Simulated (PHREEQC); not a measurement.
Part of a PHREEQC output (ion-association model, wateq4f.dat) (species under 1e-09 mol/kgw left out):

```
Initial solution 1.

-----------------------------Solution composition------------------------------

	Elements           Molality       Moles

	B                 9.600e-05   9.600e-05
	Cl                2.204e-04   2.204e-04
	Cu(2)             4.800e-05   4.800e-05
	F                 3.840e-04   3.840e-04
	Na                3.500e-07   3.500e-07

----------------------------Description of solution----------------------------

                                       pH  =   3.438      Charge balance
                                       pe  =   4.000
                        Activity of water  =   1.000
                 Ionic strength (mol/kgw)  =   5.183e-04
                       Mass of water (kg)  =   1.000e+00
                 Total alkalinity (eq/kg)  =  -5.080e-04
                       Temperature (°C)  =  25.00
                  Electrical balance (eq)  =   6.621e-14
 Percent error, 100*(Cat-|An|)/(Cat+|An|)  =   0.00
                               Iterations  =   9
                                  Total H  = 1.110132e+02
                                  Total O  = 5.550650e+01

----------------------------Distribution of species----------------------------

                                               Log       Log       Log    mole V
   Species          Molality    Activity  Molality  Activity     Gamma  cm³/mol

   H+              3.744e-04   3.651e-04    -3.427    -3.438    -0.011      0.00
   H2O             5.551e+01   1.000e+00     1.744    -0.000     0.000     18.07
B             9.600e-05
   H3BO3           9.589e-05   9.590e-05    -4.018    -4.018     0.000     (0)
   BF2(OH)2-       9.091e-08   8.855e-08    -7.041    -7.053    -0.011     (0)
   BF(OH)3-        9.543e-09   9.296e-09    -8.020    -8.032    -0.011     (0)
   BF3OH-          8.861e-09   8.632e-09    -8.053    -8.064    -0.011     (0)
   BF4-            3.209e-09   3.126e-09    -8.494    -8.505    -0.011     (0)
Cl            2.204e-04
   Cl-             2.203e-04   2.147e-04    -3.657    -3.668    -0.011     (0)
   CuCl+           2.557e-08   2.492e-08    -7.592    -7.603    -0.011     (0)
Cu(2)         4.800e-05
   Cu+2            4.778e-05   4.313e-05    -4.321    -4.365    -0.044     (0)
   CuF+            1.961e-07   1.911e-07    -6.707    -6.719    -0.011     (0)
   CuCl+           2.557e-08   2.492e-08    -7.592    -7.603    -0.011     (0)
   CuOH+           1.212e-09   1.181e-09    -8.916    -8.928    -0.011     (0)
F             3.840e-04
   F-              2.499e-04   2.435e-04    -3.602    -3.614    -0.011     (0)
   HF              1.333e-04   1.333e-04    -3.875    -3.875     0.000     (0)
   CuF+            1.961e-07   1.911e-07    -6.707    -6.719    -0.011     (0)
   HF2-            1.278e-07   1.246e-07    -6.893    -6.905    -0.011     (0)
   BF2(OH)2-       9.091e-08   8.855e-08    -7.041    -7.053    -0.011     (0)
   H2F2            4.632e-08   4.632e-08    -7.334    -7.334     0.000     (0)
   BF(OH)3-        9.543e-09   9.296e-09    -8.020    -8.032    -0.011     (0)
   BF3OH-          8.861e-09   8.632e-09    -8.053    -8.064    -0.011     (0)
   BF4-            3.209e-09   3.126e-09    -8.494    -8.505    -0.011     (0)
Na            3.500e-07
   Na+             3.500e-07   3.410e-07    -6.456    -6.467    -0.011     (0)

------------------------------Saturation indices-------------------------------

  Phase               SI** log IAP   log K(298 K,   1 atm)

  Atacamite        -9.43     -2.09    7.34  Cu2(OH)3Cl
  Cu(OH)2          -6.13      2.51    8.64  Cu(OH)2
  CuF2            -10.97    -11.59   -0.62  CuF2
  CuF2:2H2O        -7.04    -11.59   -4.55  CuF2:2H2O
  H2(g)           -14.88    -18.03   -3.15  H2
  H2O(g)           -1.51     -0.00    1.51  H2O
  Halite          -11.72    -10.14    1.58  NaCl
  Melanothallite  -15.43    -11.70    3.73  CuCl2
  O2(g)           -53.44    -56.33   -2.89  O2
  Tenorite         -5.11      2.51    7.62  CuO

**For a gas, SI = log10(fugacity). Fugacity = pressure * phi / 1 atm.
  For ideal gases, phi = 1.
```

Q: What share of the F does its main species hold, and what mean charge does dissolved F carry?

A: F- holds 65 % of the F; over all its species the charge per F is -0.65.

No solid was allowed to form. Real BF4- forms and hydrolyses slowly; the run takes it at equilibrium. Rows of some solids may be left out of the saturation table. The pe isn't typed and stays at its default of 4, so the indices of metals, sulfur and redox gases mean little.
